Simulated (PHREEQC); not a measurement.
PHREEQC input (ion-association model, phreeqc.dat):

```
SOLUTION 1
  temp 25
  units mmol/kgw
  pH 7 charge
  S(6) 5.6
  Cu(2) 5.6
  N(5) 17
  B 8.1
  C(4) 1 CO2(g) -1
END
```

Output:

```
Initial solution 1.

-----------------------------Solution composition------------------------------

	Elements           Molality       Moles

	B                 8.100e-03   8.100e-03
	C(4)              3.377e-03   3.377e-03  Equilibrium with CO2(g)
	Cu(2)             5.600e-03   5.600e-03
	N(5)              1.700e-02   1.700e-02
	S(6)              5.600e-03   5.600e-03

----------------------------Description of solution----------------------------

                                       pH  =   1.887      Charge balance
                                       pe  =   4.000
    Specific Conductance (µS/cm,  25°C)  = 6578
                        Density (g/cm³)  =   0.99871
                               Volume (L)  =   1.00391
                        Activity of water  =   0.999
                 Ionic strength (mol/kgw)  =   3.217e-02
                       Mass of water (kg)  =   1.000e+00
                 Total alkalinity (eq/kg)  =  -1.700e-02
                       Total CO2 (mol/kg)  =   3.377e-03
                       Temperature (°C)  =  25.00
                  Electrical balance (eq)  =   1.908e-17
 Percent error, 100*(Cat-|An|)/(Cat+|An|)  =   0.00
                               Iterations  =  10
                                  Total H  = 1.110537e+02
                                  Total O  = 5.561067e+01

----------------------------Distribution of species----------------------------

                                               Log       Log       Log    mole V
   Species          Molality    Activity  Molality  Activity     Gamma  cm³/mol

   H+              1.488e-02   1.297e-02    -1.827    -1.887    -0.060      0.00
   OH-             9.285e-13   7.798e-13   -12.032   -12.108    -0.076     -3.93
   H2O             5.551e+01   9.991e-01     1.744    -0.000     0.000     18.07
B             8.100e-03
   H3BO3           8.100e-03   8.160e-03    -2.092    -2.088     0.003     39.23
   H2BO3-          4.280e-10   3.621e-10    -9.369    -9.441    -0.073     (0)
C(4)          3.377e-03
   CO2             3.376e-03   3.401e-03    -2.472    -2.468     0.003     34.43
   (CO2)2          2.107e-07   2.123e-07    -6.676    -6.673     0.003     68.87
   CuHCO3+         1.797e-07   1.520e-07    -6.745    -6.818    -0.073     (0)
   HCO3-           1.367e-07   1.165e-07    -6.864    -6.934    -0.069     24.89
   CuCO3           5.847e-12   5.890e-12   -11.233   -11.230     0.003     (0)
   CO3-2           7.985e-16   4.214e-16   -15.098   -15.375    -0.278     -4.70
   Cu(CO3)2-2      6.101e-24   3.125e-24   -23.215   -23.505    -0.291     (0)
Cu(2)         5.600e-03
   Cu+2            4.850e-03   2.603e-03    -2.314    -2.585    -0.270    -26.21
   CuSO4           7.496e-04   7.552e-04    -3.125    -3.122     0.003     13.09
   CuHCO3+         1.797e-07   1.520e-07    -6.745    -6.818    -0.073     (0)
   CuOH+           2.378e-09   2.005e-09    -8.624    -8.698    -0.074     (0)
   CuCO3           5.847e-12   5.890e-12   -11.233   -11.230     0.003     (0)
   Cu2(OH)2+2      3.435e-12   1.759e-12   -11.464   -11.755    -0.291     (0)
   Cu(OH)2         3.204e-13   3.227e-13   -12.494   -12.491     0.003     (0)
   Cu(CO3)2-2      6.101e-24   3.125e-24   -23.215   -23.505    -0.291     (0)
   Cu(OH)3-        1.771e-24   1.498e-24   -23.752   -23.824    -0.073     (0)
   Cu(OH)4-2       4.496e-35   2.303e-35   -34.347   -34.638    -0.291     (0)
H(0)          2.364e-15
   H2              1.182e-15   1.191e-15   -14.927   -14.924     0.003     28.61
N(5)          1.700e-02
   NO3-            1.700e-02   1.421e-02    -1.770    -1.847    -0.078     29.63
O(0)          0.000e+00
   O2              0.000e+00   0.000e+00   -62.536   -62.532     0.003     30.40
S(6)          5.600e-03
   SO4-2           2.732e-03   1.421e-03    -2.563    -2.847    -0.284     15.07
   HSO4-           2.118e-03   1.792e-03    -2.674    -2.747    -0.073     40.41
   CuSO4           7.496e-04   7.552e-04    -3.125    -3.122     0.003     13.09

------------------------------Saturation indices-------------------------------

  Phase               SI** log IAP   log K(298 K,   1 atm)

  CO2(g)           -1.00     -2.47   -1.47  CO2	 Pressure   0.1 atm, phi 0.999
  H2(g)           -11.82    -14.92   -3.10  H2
  H2O(g)           -1.50     -0.00    1.50  H2O
  O2(g)           -59.64    -62.53   -2.89  O2

**For a gas, SI = log10(fugacity). Fugacity = pressure * phi / 1 atm.
  For ideal gases, phi = 1.
```

Precipitation was switched off in this run. Rows of some solids may be left out of the saturation table. The pe isn't typed and stays at its default of 4, so the indices of metals, sulfur and redox gases mean little.
